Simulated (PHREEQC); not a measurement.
# Arsenic or selenium liquor: speciation

Solution (25 °C): 0.0029 mol Na2SeO4, 0.017 mol H3PO4 and 4.2e-05 mol FeCl3 per kg of water. Closed to the air; pH follows from the charge balance.

Computed with PHREEQC (ion-association model, wateq4f.dat).

Q: Give the saturation index SI = log(IAP/K) of Strengite (FePO4:2H2O), Hematite (Fe2O3), Goethite (FeOOH), before anything precipitates. Which could form?

A: Strengite +1.09; Hematite +1.00; Goethite -0.50. Supersaturated: Strengite, Hematite. (pH 2.13.)

H3PO4, which wateq4f.dat lacks, is added to it with the constant of phreeqc.dat.

A positive SI says that a solid can form, not how fast.
